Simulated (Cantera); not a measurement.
Standard-state values (1 bar) from the NASA 1993 polynomials, evaluated with Cantera. Values are per mole of reaction as written; species without (g) are pure solids or liquids, kept so even where they would boil at 1 bar.

3 C₃H₈(g) + 2 PbS ⇌ CS₂(g) + 4 C₂H₆(g) + 2 Pb(g)

| T (K) | ΔH° (kJ) | ΔS° (J/K) | ΔG° (kJ) | log10 K | condensed phases |
|---|---|---|---|---|---|
| 598 | 673.2 | 490.6 | 379.8 | -33.17 | PbS(s) |
| 698 | 669.2 | 484.5 | 331.0 | -24.77 | PbS(s) |
| 798 | 665.1 | 479.0 | 282.8 | -18.51 | PbS(s) |
| 898 | ? | ? | ? | ? | PbS(s) |
| 998 | 656.4 | 469.3 | 188.0 | -9.84 | PbS(s) |
| 1098 | 651.8 | 464.9 | 141.3 | -6.72 | PbS(s) |
| 1198 | 647.0 | 460.7 | 95.1 | -4.14 | PbS(s) |
| 1298 | 642.1 | 456.8 | 49.2 | -1.98 | PbS(s) |
| 1398 | 599.3 | 425.8 | 4.0 | -0.15 | PbS(l) |
| 1498 | 593.0 | 421.4 | -38.4 | 1.34 | PbS(l) |
| 1598 | ? | ? | ? | ? | PbS(l) |

Task: What belongs in the gaps?

Result: 
- 898, ΔH° (kJ): 660.8
- 898, ΔS° (J/K): 473.9
- 898, ΔG° (kJ): 235.2
- 898, log10 K: -13.68
- 1598, ΔH° (kJ): 586.7
- 1598, ΔS° (J/K): 417.4
- 1598, ΔG° (kJ): -80.3
- 1598, log10 K: 2.62
